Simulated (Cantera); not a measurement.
A freely propagating, adiabatic, planar premixed flame of 6.70 % C₂H₆, 19.6 % O₂, 73.7 % N₂, equivalence ratio 1.2, unburnt at 450 K and 750 Torr; mixture-averaged transport, grid criteria slope 0.08 and curve 0.16, no radiation.

Model: GRI-Mech 3.0 (53 species, 325 reactions), integrated in Cantera. Burning velocities carry a grid error of a few per cent, more on coarse grids.

x: mole fraction of selected species; z is measured from the peak of heat release.

```json
[
 {"z (mm)": "-0.969", "T (K)": "450", "u (m/s)": "0.808", "x C₂H₆": "0.0669", "x O₂": "0.195", "x NO": "<1e-8", "x C₂H": "<1e-8", "x CH₂O": "9.71e-8", "x CO₂": "1.69e-7"},
 {"z (mm)": "-0.646", "T (K)": "452", "u (m/s)": "0.814", "x C₂H₆": "0.0667", "x O₂": "0.195", "x NO": "<1e-8", "x C₂H": "<1e-8", "x CH₂O": "2.44e-6", "x CO₂": "4.39e-6"},
 {"z (mm)": "-0.485", "T (K)": "460", "u (m/s)": "0.831", "x C₂H₆": "0.0664", "x O₂": "0.193", "x NO": "1.89e-8", "x C₂H": "<1e-8", "x CH₂O": "1.34e-5", "x CO₂": "2.47e-5"},
 {"z (mm)": "-0.323", "T (K)": "___", "u (m/s)": "0.968", "x C₂H₆": "0.0644", "x O₂": "0.186", "x NO": "___", "x C₂H": "<1e-8", "x CH₂O": "___", "x CO₂": "___"},
 {"z (mm)": "-0.162", "T (K)": "974", "u (m/s)": "1.83", "x C₂H₆": "0.0454", "x O₂": "0.145", "x NO": "3.94e-6", "x C₂H": "<1e-8", "x CH₂O": "0.00179", "x CO₂": "0.00476"},
 {"z (mm)": "-0.0808", "T (K)": "1408", "u (m/s)": "2.72", "x C₂H₆": "0.0195", "x O₂": "0.100", "x NO": "9.97e-6", "x C₂H": "5.38e-8", "x CH₂O": "0.00210", "x CO₂": "0.0122"},
 {"z (mm)": "0", "T (K)": "1798", "u (m/s)": "3.55", "x C₂H₆": "0.00139", "x O₂": "0.0518", "x NO": "1.98e-5", "x C₂H": "2.73e-6", "x CH₂O": "0.000800", "x CO₂": "0.0244"},
 {"z (mm)": "0.0808", "T (K)": "1974", "u (m/s)": "3.91", "x C₂H₆": "___", "x O₂": "___", "x NO": "___", "x C₂H": "___", "x CH₂O": "___", "x CO₂": "___"},
 {"z (mm)": "0.162", "T (K)": "2022", "u (m/s)": "3.99", "x C₂H₆": "<1e-8", "x O₂": "0.0122", "x NO": "4.61e-5", "x C₂H": "4.75e-7", "x CH₂O": "1.21e-5", "x CO₂": "0.0492"},
 {"z (mm)": "0.323", "T (K)": "2057", "u (m/s)": "4.04", "x C₂H₆": "<1e-8", "x O₂": "0.00678", "x NO": "5.61e-5", "x C₂H": "<1e-8", "x CH₂O": "5.51e-8", "x CO₂": "0.0606"},
 {"z (mm)": "0.646", "T (K)": "2097", "u (m/s)": "4.10", "x C₂H₆": "<1e-8", "x O₂": "0.00500", "x NO": "6.24e-5", "x C₂H": "<1e-8", "x CH₂O": "<1e-8", "x CO₂": "0.0657"},
 {"z (mm)": "1.29", "T (K)": "2147", "u (m/s)": "4.18", "x C₂H₆": "<1e-8", "x O₂": "0.00365", "x NO": "6.97e-5", "x C₂H": "<1e-8", "x CH₂O": "<1e-8", "x CO₂": "0.0674"},
 {"z (mm)": "2.58", "T (K)": "2198", "u (m/s)": "4.27", "x C₂H₆": "<1e-8", "x O₂": "0.00228", "x NO": "7.98e-5", "x C₂H": "<1e-8", "x CH₂O": "<1e-8", "x CO₂": "0.0687"}
]
```

Task: What belongs in the gaps?

Result: 
- -0.323, T (K): 530
- -0.323, x NO: 2.22e-7
- -0.323, x CH₂O: 0.000179
- -0.323, x CO₂: 0.000351
- 0.0808, x C₂H₆: 6.64e-6
- 0.0808, x O₂: 0.0232
- 0.0808, x NO: 3.42e-5
- 0.0808, x C₂H: 3.48e-6
- 0.0808, x CH₂O: 0.000134
- 0.0808, x CO₂: 0.0381
